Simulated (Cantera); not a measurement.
Source: NASA polynomial tables (part measured, part estimated), evaluated in Cantera. Values are per mole of reaction as written; species without (g) are pure solids or liquids, kept so even where they would boil at 1 bar.

Q: Between 1350 and 2025 K, where is each reaction favourable under standard conditions?
- 2 HF(g) + 4 Mg(g) + SF6(g) → 4 MgF2 + H2S(g)

A: 
- 2 HF(g) + 4 Mg(g) + SF6(g) → 4 MgF2 + H2S(g): ΔG° is -2319 kJ at 1350 K and -1935 kJ at 2025 K; it stays negative (K > 1). ΔH° is -2956 kJ and ΔS° -504 J/K at 2025 K.
